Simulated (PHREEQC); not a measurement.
Make-up at 86 °C: 0.2 mol/kgw CuSO4, 0.047 mol/kgw H3AsO4 and 0.0012 mol/kgw NaHCO3. Closed to the air; pH follows from the charge balance.

All values are PHREEQC results (ion-association model, wateq4f.dat), not measurements.

| quantity | before | after |
|---|---|---|
| pH | 2.61 | 2.50 |
| ionic strength (mol/kgw) | 0.399 | 0.404 |
| Na+ (mol/kgw) | 0.00109 | 0.00109 |
| HCO3- (mol/kgw) | 3.40e-7 | 2.69e-7 |
| SI of Nahcolite (NaHCO3) | -9.68 | -9.79 |
| SI of Natron (Na2CO3:10H2O) | -21.10 | -21.30 |

Problem. Which change was made?
A. CuSO4 left out
B. H3AsO4 from 0.047 to 0.0094 mol/kgw
C. 0.014 mol/kgw H3PO4 added
D. NaHCO3 from 0.0012 to 0.00024 mol/kgw
E. H3AsO4 left out

Solution. C, 0.014 mol/kgw H3PO4 added

No solid was allowed to form. H3PO4, which wateq4f.dat lacks, is added to it with the constant of phreeqc.dat. Away from 25 °C the constants follow the database's enthalpies or fits; those with neither stay at their 25 °C values. The database has no phosphate complexes of Cu. The database has no arsenate complexes of Cu.
